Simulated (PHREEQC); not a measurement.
Part of a PHREEQC output (ion-association model, wateq4f.dat) (species under 1e-09 mol/kgw left out):

```
Initial solution 1.

-----------------------------Solution composition------------------------------

	Elements           Molality       Moles

	Cl                3.800e-02   3.800e-02
	Fe(2)             1.400e-03   1.400e-03
	S(6)              1.400e-03   1.400e-03

----------------------------Description of solution----------------------------

                                       pH  =   1.495      Charge balance
                                       pe  =   4.000
                        Activity of water  =   0.999
                 Ionic strength (mol/kgw)  =   4.163e-02
                       Mass of water (kg)  =   1.000e+00
                 Total alkalinity (eq/kg)  =  -3.800e-02
                       Temperature (°C)  =  25.00
                  Electrical balance (eq)  =  -1.241e-16
 Percent error, 100*(Cat-|An|)/(Cat+|An|)  =  -0.00
                               Iterations  =   9
                                  Total H  = 1.110504e+02
                                  Total O  = 5.551182e+01

----------------------------Distribution of species----------------------------

                                               Log       Log       Log    mole V
   Species          Molality    Activity  Molality  Activity     Gamma  cm³/mol

   H+              3.711e-02   3.196e-02    -1.430    -1.495    -0.065      0.00
   H2O             5.551e+01   9.987e-01     1.744    -0.001     0.000     18.07
Cl            3.800e-02
   Cl-             3.797e-02   3.131e-02    -1.421    -1.504    -0.084     (0)
   FeCl+           3.473e-05   2.903e-05    -4.459    -4.537    -0.078     (0)
Fe(2)         1.400e-03
   Fe+2            1.330e-03   6.715e-04    -2.876    -3.173    -0.297     (0)
   FeCl+           3.473e-05   2.903e-05    -4.459    -4.537    -0.078     (0)
   FeSO4           2.787e-05   2.814e-05    -4.555    -4.551     0.004     (0)
   FeHSO4+         7.108e-06   5.911e-06    -5.148    -5.228    -0.080     (0)
S(6)          1.400e-03
   HSO4-           8.801e-04   7.321e-04    -3.055    -3.135    -0.080     (0)
   SO4-2           4.849e-04   2.356e-04    -3.314    -3.628    -0.313     (0)
   FeSO4           2.787e-05   2.814e-05    -4.555    -4.551     0.004     (0)
   FeHSO4+         7.108e-06   5.911e-06    -5.148    -5.228    -0.080     (0)

------------------------------Saturation indices-------------------------------

  Phase               SI** log IAP   log K(298 K,   1 atm)

  H2(g)           -10.99    -14.14   -3.15  H2
  H2O(g)           -1.51     -0.00    1.51  H2O
  Melanterite      -4.60     -6.80   -2.21  FeSO4:7H2O
  O2(g)           -61.21    -64.10   -2.89  O2

**For a gas, SI = log10(fugacity). Fugacity = pressure * phi / 1 atm.
  For ideal gases, phi = 1.
```

Problem. What share of the S does its main species hold, and what mean charge does dissolved S carry?

Solution. HSO4- holds 63 % of the S; over all its species the charge per S is -1.32.

No solid was allowed to form. Species that the database lacks are ignored. Rows of some solids may be left out of the saturation table. The pe isn't typed and stays at its default of 4, so the indices of metals, sulfur and redox gases mean little.
